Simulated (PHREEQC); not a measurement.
HCl is added in steps, without added water, to 1 kg of water holding 0.051 mol KH2PO4, 0.0036 mol Na2CO3 and 0.26 mol NaCl, at 37 °C. Oxygen alone is held at its pressure in air (log pO2 = -0.68). CO2 from the air is kept out. Nothing may precipitate in this run.

Base run: PHREEQC, ion-association model, wateq4f.dat. Each further column changes one thing. The table gives pH.

```json
[
 {"HCl added (mol)": "0", "base": "5.78", "NaCl left out": "5.99", "KH2PO4 from 0.051 to 0.0051 mol/kgw": "7.17", "Na2CO3 replaced by NaHSO4 at the same molality": "3.27", "solids may form": "5.78"},
 {"HCl added (mol)": "0.0014", "base": "5.67", "NaCl left out": "5.88", "KH2PO4 from 0.051 to 0.0051 mol/kgw": "6.77", "Na2CO3 replaced by NaHSO4 at the same molality": "(withheld)", "solids may form": "5.67"},
 {"HCl added (mol)": "0.0021", "base": "5.61", "NaCl left out": "5.82", "KH2PO4 from 0.051 to 0.0051 mol/kgw": "6.61", "Na2CO3 replaced by NaHSO4 at the same molality": "3.06", "solids may form": "5.61"},
 {"HCl added (mol)": "0.0035", "base": "5.46", "NaCl left out": "5.67", "KH2PO4 from 0.051 to 0.0051 mol/kgw": "6.30", "Na2CO3 replaced by NaHSO4 at the same molality": "2.96", "solids may form": "5.46"},
 {"HCl added (mol)": "0.0042", "base": "5.36", "NaCl left out": "5.57", "KH2PO4 from 0.051 to 0.0051 mol/kgw": "6.14", "Na2CO3 replaced by NaHSO4 at the same molality": "2.92", "solids may form": "5.36"},
 {"HCl added (mol)": "0.0056", "base": "5.09", "NaCl left out": "5.29", "KH2PO4 from 0.051 to 0.0051 mol/kgw": "5.74", "Na2CO3 replaced by NaHSO4 at the same molality": "2.84", "solids may form": "5.09"},
 {"HCl added (mol)": "0.0063", "base": "4.86", "NaCl left out": "5.05", "KH2PO4 from 0.051 to 0.0051 mol/kgw": "(withheld)", "Na2CO3 replaced by NaHSO4 at the same molality": "2.80", "solids may form": "4.86"},
 {"HCl added (mol)": "0.0077", "base": "4.03", "NaCl left out": "4.12", "KH2PO4 from 0.051 to 0.0051 mol/kgw": "3.56", "Na2CO3 replaced by NaHSO4 at the same molality": "2.73", "solids may form": "4.03"},
 {"HCl added (mol)": "0.0084", "base": "3.73", "NaCl left out": "3.80", "KH2PO4 from 0.051 to 0.0051 mol/kgw": "(withheld)", "Na2CO3 replaced by NaHSO4 at the same molality": "2.70", "solids may form": "3.73"},
 {"HCl added (mol)": "0.0098", "base": "3.41", "NaCl left out": "3.47", "KH2PO4 from 0.051 to 0.0051 mol/kgw": "(withheld)", "Na2CO3 replaced by NaHSO4 at the same molality": "2.65", "solids may form": "3.41"},
 {"HCl added (mol)": "0.0105", "base": "3.30", "NaCl left out": "3.37", "KH2PO4 from 0.051 to 0.0051 mol/kgw": "2.73", "Na2CO3 replaced by NaHSO4 at the same molality": "2.62", "solids may form": "3.30"},
 {"HCl added (mol)": "0.0119", "base": "3.14", "NaCl left out": "3.21", "KH2PO4 from 0.051 to 0.0051 mol/kgw": "2.56", "Na2CO3 replaced by NaHSO4 at the same molality": "2.57", "solids may form": "3.14"},
 {"HCl added (mol)": "0.0126", "base": "3.08", "NaCl left out": "3.14", "KH2PO4 from 0.051 to 0.0051 mol/kgw": "2.50", "Na2CO3 replaced by NaHSO4 at the same molality": "(withheld)", "solids may form": "3.08"},
 {"HCl added (mol)": "0.014", "base": "2.97", "NaCl left out": "3.03", "KH2PO4 from 0.051 to 0.0051 mol/kgw": "2.39", "Na2CO3 replaced by NaHSO4 at the same molality": "2.50", "solids may form": "2.97"}
]
```

### Question
What belongs in the gaps?

### Answer

- 0.0014, Na2CO3 replaced by NaHSO4 at the same molality: 3.12
- 0.0063, KH2PO4 from 0.051 to 0.0051 mol/kgw: 5.44
- 0.0084, KH2PO4 from 0.051 to 0.0051 mol/kgw: 3.18
- 0.0098, KH2PO4 from 0.051 to 0.0051 mol/kgw: 2.83
- 0.0126, Na2CO3 replaced by NaHSO4 at the same molality: 2.55

H3PO4, which wateq4f.dat lacks, is added to it with the constant of phreeqc.dat. At this temperature some constants are extrapolated from 25 °C, and those without enthalpy data are left unchanged. Solids allowed in the column 'solids may form': Halite, Nahcolite, Natron.
